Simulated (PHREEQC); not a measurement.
PHREEQC input (ion-association model, phreeqc.dat):

```
SOLUTION 1
  temp 52
  units mol/kgw
  pH 7 charge
  S(6) 0.0093
  Cu(2) 0.0041
  Cl 0.16
  Na 0.16
  K 0.0052
END
```

Output (species under 1e-10 mol/kgw left out):

```
Initial solution 1.

-----------------------------Solution composition------------------------------

	Elements           Molality       Moles

	Cl                1.600e-01   1.600e-01
	Cu(2)             4.100e-03   4.100e-03
	K                 5.200e-03   5.200e-03
	Na                1.600e-01   1.600e-01
	S(6)              9.300e-03   9.300e-03

----------------------------Description of solution----------------------------

                                       pH  =   2.512      Charge balance
                                       pe  =   4.000
    Specific Conductance (µS/cm,  52°C)  = 30223
                        Density (g/cm³)  =   0.99460
                               Volume (L)  =   1.01620
                        Activity of water  =   0.994
                 Ionic strength (mol/kgw)  =   1.822e-01
                       Mass of water (kg)  =   1.000e+00
                 Total alkalinity (eq/kg)  =  -5.200e-03
                       Temperature (°C)  =  52.00
                  Electrical balance (eq)  =   8.101e-16
 Percent error, 100*(Cat-|An|)/(Cat+|An|)  =   0.00
                               Iterations  =   8
                                  Total H  = 1.110176e+02
                                  Total O  = 5.554342e+01

----------------------------Distribution of species----------------------------

                                               Log       Log       Log    mole V
   Species          Molality    Activity  Molality  Activity     Gamma  cm³/mol

   H+              3.878e-03   3.077e-03    -2.411    -2.512    -0.101      0.00
   H2O             5.551e+01   9.942e-01     1.744    -0.003     0.000     18.25
Cl            1.600e-01
   Cl-             1.587e-01   1.129e-01    -0.799    -0.947    -0.148     18.67
   CuCl+           1.166e-03   8.327e-04    -2.933    -3.080    -0.146     -3.76
   CuCl2           6.325e-05   6.596e-05    -4.199    -4.181     0.018     53.56
   CuCl3-          5.734e-08   4.096e-08    -7.242    -7.388    -0.146     (0)
   CuCl4-2         1.411e-10   4.110e-11    -9.850   -10.386    -0.536     (0)
Cu(2)         4.100e-03
   Cu+2            2.547e-03   8.155e-04    -2.594    -3.089    -0.495    -26.13
   CuCl+           1.166e-03   8.327e-04    -2.933    -3.080    -0.146     -3.76
   CuSO4           3.242e-04   3.381e-04    -3.489    -3.471     0.018     15.51
   CuCl2           6.325e-05   6.596e-05    -4.199    -4.181     0.018     53.56
   CuCl3-          5.734e-08   4.096e-08    -7.242    -7.388    -0.146     (0)
   CuOH+           3.689e-09   2.635e-09    -8.433    -8.579    -0.146     (0)
   CuCl4-2         1.411e-10   4.110e-11    -9.850   -10.386    -0.536     (0)
   Cu2(OH)2+2      1.189e-10   3.550e-11    -9.925   -10.450    -0.525     (0)
K             5.200e-03
   K+              5.110e-03   3.615e-03    -2.292    -2.442    -0.150      9.98
   KSO4-           9.026e-05   6.697e-05    -4.045    -4.174    -0.130     34.80
Na            1.600e-01
   Na+             1.584e-01   1.174e-01    -0.800    -0.930    -0.130      0.01
   NaSO4-          1.588e-03   1.178e-03    -2.799    -2.929    -0.130     16.12
S(6)          9.300e-03
   SO4-2           5.976e-03   1.712e-03    -2.224    -2.767    -0.543     18.00
   NaSO4-          1.588e-03   1.178e-03    -2.799    -2.929    -0.130     16.12
   HSO4-           1.322e-03   9.771e-04    -2.879    -3.010    -0.131     41.75
   CuSO4           3.242e-04   3.381e-04    -3.489    -3.471     0.018     15.51
   KSO4-           9.026e-05   6.697e-05    -4.045    -4.174    -0.130     34.80

------------------------------Saturation indices-------------------------------

  Phase               SI** log IAP   log K(325 K,   1 atm)

  H2(g)           -13.14    -16.28   -3.14  H2
  H2O(g)           -0.88     -0.00    0.87  H2O
  Halite           -3.47     -1.88    1.59  NaCl
  O2(g)           -48.80    -51.83   -3.04  O2
  Sylvite          -4.41     -3.39    1.02  KCl

**For a gas, SI = log10(fugacity). Fugacity = pressure * phi / 1 atm.
  For ideal gases, phi = 1.
```

Precipitation was switched off in this run. Constants without temperature data keep their 25 °C values here. Rows of some solids may be left out of the saturation table. The pe isn't typed and stays at its default of 4, so the indices of metals, sulfur and redox gases mean little. Solids whose constants lack an enthalpy keep their 25 °C log K in the table.
